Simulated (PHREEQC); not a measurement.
PHREEQC input (ion-association model, phreeqc.dat):

```
SOLUTION 1
  temp 25
  units mol/kgw
  pH 7 charge
  C(4) 0.28
  K 0.56
  N(5) 0.189
  Al 0.063
END
```

Output:

```
Initial solution 1.

-----------------------------Solution composition------------------------------

	Elements           Molality       Moles

	Al                6.300e-02   6.300e-02
	C(4)              2.800e-01   2.800e-01
	K                 5.600e-01   5.600e-01
	N(5)              1.890e-01   1.890e-01

----------------------------Description of solution----------------------------

                                       pH  =   8.886      Charge balance
                                       pe  =   4.000
    Specific Conductance (µS/cm,  25°C)  = 47653
                        Density (g/cm³)  =   1.03519
                               Volume (L)  =   1.02073
                        Activity of water  =   0.981
                 Ionic strength (mol/kgw)  =   5.885e-01
                       Mass of water (kg)  =   1.000e+00
                 Total alkalinity (eq/kg)  =   5.600e-01
                       Total CO2 (mol/kg)  =   2.800e-01
                       Temperature (°C)  =  25.00
                  Electrical balance (eq)  =  -4.747e-09
 Percent error, 100*(Cat-|An|)/(Cat+|An|)  =  -0.00
                               Iterations  =   6
                                  Total H  = 1.115155e+02
                                  Total O  = 5.716476e+01

----------------------------Distribution of species----------------------------

                                               Log       Log       Log    mole V
   Species          Molality    Activity  Molality  Activity     Gamma  cm³/mol

   OH-             1.233e-05   7.641e-06    -4.909    -5.117    -0.208     -2.77
   H+              1.713e-09   1.300e-09    -8.766    -8.886    -0.120      0.00
   H2O             5.551e+01   9.814e-01     1.744    -0.008     0.000     18.07
Al            6.300e-02
   Al(OH)4-        6.297e-02   4.129e-02    -1.201    -1.384    -0.183     (0)
   Al(OH)3         2.534e-05   2.902e-05    -4.596    -4.537     0.059     (0)
   Al(OH)2+        3.821e-07   2.609e-07    -6.418    -6.584    -0.166     (0)
   AlOH+2          2.029e-10   4.409e-11    -9.693   -10.356    -0.663    -26.65
   Al+3            7.028e-14   5.879e-15   -13.153   -14.231    -1.078    -40.31
C(4)          2.800e-01
   HCO3-           2.511e-01   1.714e-01    -0.600    -0.766    -0.166     26.73
   CO3-2           2.846e-02   6.185e-03    -1.546    -2.209    -0.663     -2.22
   CO2             4.459e-04   5.106e-04    -3.351    -3.292     0.059     34.43
   (CO2)2          4.178e-09   4.785e-09    -8.379    -8.320     0.059     68.87
H(0)          2.090e-29
   H2              1.045e-29   1.196e-29   -28.981   -28.922     0.059     28.61
K             5.600e-01
   K+              5.600e-01   3.541e-01    -0.252    -0.451    -0.199      9.61
N(5)          1.890e-01
   NO3-            1.890e-01   1.131e-01    -0.724    -0.946    -0.223     30.24
O(0)          4.899e-35
   O2              2.450e-35   2.805e-35   -34.611   -34.552     0.059     30.40

------------------------------Saturation indices-------------------------------

  Phase               SI** log IAP   log K(298 K,   1 atm)

  Al(OH)3(a)        1.60     12.40   10.80  Al(OH)3
  CO2(g)           -1.82     -3.29   -1.47  CO2
  Gibbsite          4.29     12.40    8.11  Al(OH)3
  H2(g)           -25.82    -28.92   -3.10  H2
  H2O(g)           -1.51     -0.01    1.50  H2O
  O2(g)           -31.66    -34.55   -2.89  O2

**For a gas, SI = log10(fugacity). Fugacity = pressure * phi / 1 atm.
  For ideal gases, phi = 1.
```

No solid was allowed to form. The solution is supersaturated, for example in Al(OH)3(a), Gibbsite (slow to form), so a real one may precipitate; this is no full list. Species that the database lacks are ignored. Rows of some solids may be left out of the saturation table. The pe isn't typed and stays at its default of 4, so the indices of metals, sulfur and redox gases mean little. The printed conductance leaves out ions that have no diffusion coefficient in the database.
